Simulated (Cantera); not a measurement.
Cantera with NASA thermochemical tables; ideal gases at 1 bar, condensed phases pure. Values are per mole of reaction as written; species without (g) are pure solids or liquids, kept so even where they would boil at 1 bar. VO: taken at fixed stoichiometry.

a) 1.333 Cr + O₂(g) → 0.6667 Cr₂O₃
b) Zr + O₂(g) → ZrO₂(g)
c) 2 V + O₂(g) → 2 VO
d) 1.333 Fe + O₂(g) → 0.6667 Fe₂O₃
e) 0.8 Ta + O₂(g) → 0.4 Ta₂O₅

**Question.** Order these by ΔG° at 1800 K, most negative first.

**Answer.** c (-566 kJ), e (-512 kJ), a (-445 kJ), b (-325 kJ), d (-243 kJ)
